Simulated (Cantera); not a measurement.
A perfectly stirred reactor is fed with C2H6 : O2 : N2 = 0.0095 : 0.029 : 1 (molar parts), at 750 Torr; it is held at 1150 K, and followed from long to short residence time.

Cantera simulation using GRI-Mech 3.0 (53 species, 325 reactions); the numbers are that mechanism's predictions, not measurements. The temperature is held fixed by assumption; the heat of reaction is taken as removed at once.

One state of this run: x C2H6 = 0.000601; x O2 = 0.0112; x CH2CO = 0.000149; x OH = 2.70e-6; x HCO = 1.22e-7. x: mole fraction; the columns are a selection and need not sum to one.

Question: Which value of τ (s) does it belong to?
A. 0.029
B. 0.14
C. 0.32
D. 1.6

Answer: A, 0.029
